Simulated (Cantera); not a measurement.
Cantera run:

```python
import numpy as np
import cantera as ct

gas_names = """
    C CH CH2 CH3 CH4 CN C2 C2H C2H2,acetylene C2H2,vinylidene C2H3,vinyl CH3CN C2H4 C2H5 C2H6 CCN CNC
    C2N2 C3 C3H3,propargyl C3H4,allene C3H4,propyne C3H4,cyclo- C3H5,allyl C3H6,propylene C3H6,cyclo-
    C3H7,n-propyl C3H7,i-propyl C3H8 C4 C4H2 C4H4,1,3-cyclo- C4H6,butadiene C4H6,2-butyne C4H6,cyclo-
    C4H8,1-butene C4H8,cis2-buten C4H8,tr2-butene C4H8,isobutene C4H8,cyclo- C4H9,n-butyl C4H9,i-butyl
    C4H9,s-butyl C4H9,t-butyl C4H10,isobutane C4H10,n-butane C4N2 C5 C5H6,1,3cyclo- C5H8,cyclo-
    C5H10,1-pentene C5H10,cyclo- C5H11,pentyl C5H11,t-pentyl C5H12,n-pentane C5H12,i-pentane
    CH3C(CH3)2CH3 C6H2 C6H5,phenyl C6H6 C6H10,cyclo- C6H12,1-hexene C6H12,cyclo- C6H13,n-hexyl
    C7H7,benzyl C7H8 C7H14,1-heptene C7H15,n-heptyl C7H16,n-heptane C8H8,styrene C8H10,ethylbenz
    C8H16,1-octene C8H17,n-octyl C8H18,isooctane C8H18,n-octane C9H19,n-nonyl C10H8,naphthale
    C10H21,n-decyl C12H9,o-bipheny C12H10,bipheny H HCN HCCN HNC H2 N NH NH2 NH3 N2 N2H2 N2H4 Ti
""".split()
cond_names = """
    C(gr) C6H6(L) C7H8(L) C8H18(L),n-octa Ti(a) Ti(b) Ti(L) TiC(s) TiC(L) TiN(s) TiN(L)
""".split()


def load(file, names, dense=False):
    # The tables refer to 1 bar. Condensed volumes are neglected.
    table = {s.name: s for s in ct.Species.list_from_file(file)}
    out = []
    for n in names:
        d = dict(table[n].input_data)
        d["thermo"] = dict(d["thermo"], **{"reference-pressure": 1e5})
        if dense:
            d["equation-of-state"] = {"model": "constant-volume", "density": "1e6 g/cm^3"}
        out.append(ct.Species.from_dict(d))
    return out


gas = ct.Solution(thermo="ideal-gas", species=load("nasa_gas.yaml", gas_names))
cond = {s.name: ct.Solution(thermo="fixed-stoichiometry", species=[s], name=s.name)
        for s in load("nasa_condensed.yaml", cond_names, dense=True)}
atoms = {
    'Ti': {'Ti': 1},
    'C3H8': {'C': 3, 'H': 8},
    'N2': {'N': 2},
}
top_T = {'C(gr)': 4500}  # K; cautious upper limits of use, not melting points


def equilibrate(T, P, feed):
    n = {}
    for name, mol in feed.items():
        for a, k in atoms[name].items():
            n[a] = n.get(a, 0.0) + k * mol
    gas.TPX = T, P, n
    mass = sum(n.values()) * gas.mean_molecular_weight
    gas.equilibrate("TP")
    valid = [c for c in cond.values() if c.min_temp <= T <= top_T.get(c.name, c.max_temp)]
    mix = ct.Mixture([(gas, mass / gas.mean_molecular_weight)] + [(c, 0.0) for c in valid])
    mix.T, mix.P = T, P
    mix.equilibrate("TP", solver="vcs", rtol=1e-11, max_steps=5000)
    return mix


results = []
T = 1650  # K
P = 270  # Pa
for m in [0.063, 0.11, 0.21, 0.38, 0.69, 1.3, 2.3]:
    feed = {'Ti': 1, 'C3H8': m, 'N2': 36}  # mol
    mix = equilibrate(T, P, feed)
    results.append((T, P, feed, dict(zip(mix.species_names, mix.species_moles))))

top = {s: max(r[3][s] / sum(r[3][g] for g in gas_names) for r in results) for s in gas_names}
cols = sorted((s for s in top if top[s] > 1e-06), key=lambda s: -top[s])[:8]
seen = [c for c in cond_names if any(r[3].get(c, 0) > 1e-12 for r in results)]
print("log10 of partial pressures in bar; condensed amounts in mol")
print(f"{'n(C3H8)':>10s}" + "".join(f"{s[:9]:>10s}" for s in cols + seen))
for T, P, feed, n in results:
    ng = sum(n[g] for g in gas_names)
    print(f"{feed['C3H8']:10.4g}" + "".join(f"{np.log10(max(n[s] / ng * P / 1e5, 1e-99)):10.3f}" for s in cols)
          + "".join(f"{n.get(c, 0):10.4g}" for c in seen))
```

Output:

```
log10 of partial pressures in bar; condensed amounts in mol
   n(C3H8)        N2        H2       HCN         H       HNC C2H2,acet     C(gr)    TiC(s)    TiN(s)
     0.063    -2.572    -4.728    -6.913    -6.406    -8.493   -10.477         0    0.1873    0.8127
      0.11    -2.574    -4.487    -6.795    -6.285    -8.375   -10.239         0    0.3278    0.6722
      0.21    -2.579    -4.212    -6.662    -6.148    -8.242    -9.968         0     0.627     0.373
      0.38    -2.587    -3.966    -5.835    -6.025    -7.416    -8.307     0.119         1         0
      0.69    -2.601    -3.720    -5.719    -5.902    -7.300    -8.061     1.042         1         0
       1.3    -2.628    -3.470    -5.608    -5.777    -7.188    -7.811     2.861         1         0
       2.3    -2.668    -3.262    -5.524    -5.673    -7.104    -7.603     5.848         1         0
```

These are equilibrium values from Cantera (NASA tables, ideal gas, pure condensed phases), not measurements of a reactor. Mutual solubility and eutectic melting of coexisting phases are not modelled. TiN, TiC: taken at fixed stoichiometry. Condensed phases not in the tables: solid solutions among these carbides, nitrides and lower oxides.
